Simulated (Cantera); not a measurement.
Predominance diagram of Fe at 1825 K against the partial pressures of O2 and H2O (log10, bar). Cantera with NASA thermochemical tables; ideal gases at 1 bar, condensed phases pure. Candidates: Fe(l), FeO(l), Fe2O3(s), Fe3O4(s). Only these pure phases compete in this equilibrium. FeO: taken at fixed stoichiometry.

```
log p(H2O) \ log p(O2)
        columns: -10, -9.4, -8.8, -8.2, -7.6, -7.1, -6.5, -5.9, -5.3, -4.7, -4.1, -3.5, -2.9, -2.4, -1.8, -1.2, -0.6, 0
      1  A A A B B B B B B B B C C C C C C C
    0.1  D D B B B B B B B B B C C C C C C C
   -0.8  D D B B B B B B B B B C C C C C C C
   -1.8  D D B B B B B B B B B C C C C C C C
   -2.7  D D B B B B B B B B B C C C C C C C
   -3.6  D D B B B B B B B B B C C C C C C C
   -4.5  D D B B B B B B B B B C C C C C C C
   -5.5  D D B B B B B B B B B C C C C C C C
   -6.4  D D B B B B B B B B B C C C C C C C
   -7.3  D D B B B B B B B B B C C C C C C C
   -8.2  D D B B B B B B B B B C C C C C C C
   -9.2  D D B B B B B B B B B C C C C C C C
  -10.1  D D B B B B B B B B B C C C C C C C
    -11  D D B B B B B B B B B C C C C C C C
```

A: out of reach (another gas would pass 10 bar, or a non-metal would condense); B: FeO(l); C: Fe3O4(s); D: Fe(l).
